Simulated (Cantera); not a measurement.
# Equilibrium for fluorocarbon and chlorocarbon gases: CH₂F₂ + Si + H₂

A closed system holds: 1 mol CH₂F₂, 0.65 mol Si, 0.16 mol H₂, equilibrated at 0.000100 bar.

These are equilibrium values from Cantera (NASA tables, ideal gas, pure condensed phases), not measurements of a reactor. Candidate condensed phases: C, C₆H₆, C₇H₈, C₈H₁₈, Si, SiC; 130 gas species. Ions and electrons are included (thermal ionisation). The tables' values for SiF, SiF₂, SiF₃ are old estimates; treat these amounts as uncertain. The numbers say what is thermodynamically allowed, not how fast it happens.

| T (K) | x H | x F | x C | x Si | x HF | x e- | x Si+ | x C₃ | x SiF | x C₂ |
|---|---|---|---|---|---|---|---|---|---|---|
| 3000 | 0.383 | 0.283 | 0.0963 | 0.100 | 0.0703 | 6.46e-5 | 6.52e-5 | 0.0214 | 0.0159 | 0.0114 |
| 3250 | 0.386 | 0.325 | 0.156 | 0.108 | 0.0129 | 0.000249 | 0.000250 | 0.00146 | 0.00343 | 0.00455 |
| 3500 | 0.388 | 0.332 | 0.166 | 0.108 | 0.00274 | 0.000772 | 0.000772 | 5.06e-5 | 0.000785 | 0.00102 |
| 3750 | 0.388 | 0.334 | 0.167 | 0.107 | 0.000699 | 0.00205 | 0.00205 | 2.39e-6 | 0.000212 | 0.000254 |
| 4000 | 0.387 | 0.333 | 0.167 | 0.104 | 0.000209 | 0.00481 | 0.00481 | 1.62e-7 | 6.57e-5 | 7.41e-5 |
| 4250 | 0.385 | 0.332 | 0.166 | 0.0977 | 7.17e-5 | 0.0101 | 0.0101 | 1.48e-8 | 2.25e-5 | 2.48e-5 |
| 4500 | 0.381 | 0.329 | 0.164 | 0.0879 | 2.73e-5 | 0.0190 | 0.0189 | 1.74e-9 | 8.15e-6 | 9.29e-6 |
| 4750 | 0.376 | 0.324 | 0.162 | 0.0733 | 1.14e-5 | 0.0321 | 0.0321 | 2.53e-10 | 3.00e-6 | 3.81e-6 |
| 5000 | 0.370 | 0.319 | 0.159 | 0.0550 | 5.14e-6 | 0.0486 | 0.0485 | 4.37e-11 | 1.07e-6 | 1.69e-6 |
x: gas mole fraction; nothing condenses.

From 3000 K to 5000 K nothing is condensed. The main Si-bearing gas is Si throughout.
